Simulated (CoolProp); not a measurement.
A simple Rankine cycle with R1234ze(Z): condensing at 333.15 K, boiler at 1.48 MPa, turbine inlet 382.6 K, turbine efficiency 0.85, pump efficiency 0.8, no recuperator. Each further row changes one setting.

Model: reference Helmholtz-energy equation of state, Akasaka 2019, in CoolProp.

```csv
case,thermal efficiency (%),net work (kJ/kg),heat in (kJ/kg),turbine exit temperature (K),volume ratio over the turbine
as stated,8.4,17.7,211,(withheld),(withheld)
turbine inlet 402.6 K,8.4,20.0,(withheld),366.7,3.01
condensing temperature 325.15 K,(withheld),21.7,222,(withheld),3.91
boiler pressure 1.04 MPa,(withheld),13.1,(withheld),359.6,2.06
turbine efficiency 0.75,7.4,15.5,211,346.4,3.16
```

### Question
Some entries are withheld; supply them.

### Answer

- as stated, turbine exit temperature (K): 344.2
- as stated, volume ratio over the turbine: 3.12
- turbine inlet 402.6 K, heat in (kJ/kg): 237
- condensing temperature 325.15 K, thermal efficiency (%): 9.8
- condensing temperature 325.15 K, turbine exit temperature (K): 337.5
- boiler pressure 1.04 MPa, thermal efficiency (%): 5.9
- boiler pressure 1.04 MPa, heat in (kJ/kg): 223
